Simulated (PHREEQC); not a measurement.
0.18 g of hydrous ferric oxide (600 m²/g; 0.2 weak and 0.005 strong sites per Fe, Dzombak-Morel constants, diffuse double layer) in 1 kg of water with 0.3 mol/kgw of an inert sodium salt and 3.4e-05 mol NaAsO2 and 1.7e-06 mol NaH2PO4, at 25 °C; the pH is set by adding NaOH or the inert anion's acid. The system is closed to oxygen. No CO2 enters from the air. Nothing may precipitate in this run.

The series has 13 steps of pH, from 3 to 9.

Equilibrium calculation in PHREEQC: ion-association model, wateq4f.dat.

Q: Near which pH is half of the As sorbed, and on which side is more sorbed?

A: Near pH 3.2, with more sorbed at higher pH.

Complexes and solids missing from the database can't appear. H3PO4, which wateq4f.dat lacks, is added to it with the constant of phreeqc.dat. The oxide is taken as insoluble; below pH 4 it would dissolve.
